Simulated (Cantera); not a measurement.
**Gas-phase reforming**

A perfectly stirred reactor is fed with 51.4 % CH4, 47.8 % CO2, 0.771 % N2, at 2030 Torr; it is held at 1898 K, and followed from long to short residence time.

Model: GRI-Mech 3.0 (53 species, 325 reactions), integrated in Cantera.

```json
[
 {"τ (s)": "1.9", "x CH4": "0.00642", "x CO2": "0.00519", "x CH3": "8.86e-5", "x H2O2": "<1e-12", "x CH2O": "3.01e-7", "x H2": "0.479"},
 {"τ (s)": "0.49", "x CH4": "0.0108", "x CO2": "0.0111", "x CH3": "0.000153", "x H2O2": "<1e-12", "x CH2O": "4.33e-7", "x H2": "0.451"},
 {"τ (s)": "0.12", "x CH4": "0.0188", "x CO2": "0.0228", "x CH3": "0.000280", "x H2O2": "2.92e-12", "x CH2O": "1.02e-6", "x H2": "0.404"},
 {"τ (s)": "0.031", "x CH4": "0.0322", "x CO2": "0.0435", "x CH3": "0.000509", "x H2O2": "8.41e-12", "x CH2O": "3.13e-6", "x H2": "0.342"},
 {"τ (s)": "0.0077", "x CH4": "0.0576", "x CO2": "0.0864", "x CH3": "0.000949", "x H2O2": "1.63e-11", "x CH2O": "9.80e-6", "x H2": "0.278"},
 {"τ (s)": "0.0019", "x CH4": "0.114", "x CO2": "0.180", "x CH3": "0.00178", "x H2O2": "1.37e-11", "x CH2O": "2.41e-5", "x H2": "0.244"},
 {"τ (s)": "0.00048", "x CH4": "0.223", "x CO2": "0.316", "x CH3": "0.00308", "x H2O2": "4.22e-12", "x CH2O": "4.59e-5", "x H2": "0.215"},
 {"τ (s)": "0.00012", "x CH4": "0.355", "x CO2": "0.418", "x CH3": "0.00466", "x H2O2": "<1e-12", "x CH2O": "7.63e-5", "x H2": "0.130"}
]
```
x: mole fraction; the columns are a selection and need not sum to one.
